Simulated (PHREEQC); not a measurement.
PHREEQC input (ion-association model, phreeqc.dat):

```
SOLUTION 1
  temp 10
  units mol/kgw
  pH 7 charge
  Cl 0.22015
  Cu(2) 0.11
  S(6) 0.1
  K 0.00015
END
```

Output:

```
Initial solution 1.

-----------------------------Solution composition------------------------------

	Elements           Molality       Moles

	Cl                2.202e-01   2.202e-01
	Cu(2)             1.100e-01   1.100e-01
	K                 1.500e-04   1.500e-04
	S(6)              1.000e-01   1.000e-01

----------------------------Description of solution----------------------------

                                       pH  =   0.956      Charge balance
                                       pe  =   4.000
    Specific Conductance (µS/cm,  10°C)  = 39229
                        Density (g/cm³)  =   1.01973
                               Volume (L)  =   1.00479
                        Activity of water  =   0.991
                 Ionic strength (mol/kgw)  =   4.246e-01
                       Mass of water (kg)  =   1.000e+00
                 Total alkalinity (eq/kg)  =  -2.000e-01
                       Temperature (°C)  =  10.00
                  Electrical balance (eq)  =   8.321e-12
 Percent error, 100*(Cat-|An|)/(Cat+|An|)  =   0.00
                               Iterations  =   8
                                  Total H  = 1.112124e+02
                                  Total O  = 5.590622e+01

----------------------------Distribution of species----------------------------

                                               Log       Log       Log    mole V
   Species          Molality    Activity  Molality  Activity     Gamma  cm³/mol

   H+              1.432e-01   1.108e-01    -0.844    -0.956    -0.111      0.00
   OH-             4.038e-14   2.631e-14   -13.394   -13.580    -0.186     -4.04
   H2O             5.551e+01   9.907e-01     1.744    -0.004     0.000     18.02
Cl            2.202e-01
   Cl-             2.137e-01   1.425e-01    -0.670    -0.846    -0.176     17.89
   CuCl+           5.987e-03   3.998e-03    -2.223    -2.398    -0.175      6.28
   CuCl2           2.339e-04   2.580e-04    -3.631    -3.588     0.042      8.95
   CuCl3-          1.477e-07   9.861e-08    -6.831    -7.006    -0.175     (0)
   CuCl4-2         2.080e-10   4.886e-11    -9.682   -10.311    -0.629     (0)
Cu(2)         1.100e-01
   Cu+2            8.399e-02   2.259e-02    -1.076    -1.646    -0.570    -25.60
   CuSO4           1.979e-02   2.182e-02    -1.704    -1.661     0.042     10.72
   CuCl+           5.987e-03   3.998e-03    -2.223    -2.398    -0.175      6.28
   CuCl2           2.339e-04   2.580e-04    -3.631    -3.588     0.042      8.95
   CuCl3-          1.477e-07   9.861e-08    -6.831    -7.006    -0.175     (0)
   CuOH+           3.025e-09   2.020e-09    -8.519    -8.695    -0.175     (0)
   CuCl4-2         2.080e-10   4.886e-11    -9.682   -10.311    -0.629     (0)
   Cu2(OH)2+2      1.267e-12   3.722e-13   -11.897   -12.429    -0.532     (0)
   Cu(OH)2         3.423e-14   3.775e-14   -13.466   -13.423     0.042     (0)
   Cu(OH)3-        2.763e-26   2.034e-26   -25.559   -25.692    -0.133     (0)
   Cu(OH)4-2       1.236e-37   3.631e-38   -36.908   -37.440    -0.532     (0)
H(0)          1.844e-13
   H2              9.219e-14   1.017e-13   -13.035   -12.993     0.042     28.63
K             1.500e-04
   K+              1.461e-04   9.663e-05    -3.835    -4.015    -0.180      8.90
   KSO4-           3.851e-06   2.720e-06    -5.414    -5.565    -0.151     34.04
O(0)          0.000e+00
   O2              0.000e+00   0.000e+00   -71.542   -71.500     0.042     28.95
S(6)          1.000e-01
   HSO4-           5.685e-02   4.185e-02    -1.245    -1.378    -0.133     39.39
   SO4-2           2.336e-02   5.277e-03    -1.632    -2.278    -0.646     13.78
   CuSO4           1.979e-02   2.182e-02    -1.704    -1.661     0.042     10.72
   KSO4-           3.851e-06   2.720e-06    -5.414    -5.565    -0.151     34.04

------------------------------Saturation indices-------------------------------

  Phase               SI** log IAP   log K(283 K,   1 atm)

  H2(g)            -9.94    -12.99   -3.05  H2
  H2O(g)           -1.91     -0.00    1.91  H2O
  O2(g)           -68.73    -71.50   -2.77  O2
  Sylvite          -5.68     -4.86    0.82  KCl

**For a gas, SI = log10(fugacity). Fugacity = pressure * phi / 1 atm.
  For ideal gases, phi = 1.
```

No solid was allowed to form. Away from 25 °C the constants follow the database's enthalpies or fits; those with neither stay at their 25 °C values. Rows of some solids may be left out of the saturation table. The pe isn't typed and stays at its default of 4, so the indices of metals, sulfur and redox gases mean little. Solids whose constants lack an enthalpy keep their 25 °C log K in the table.
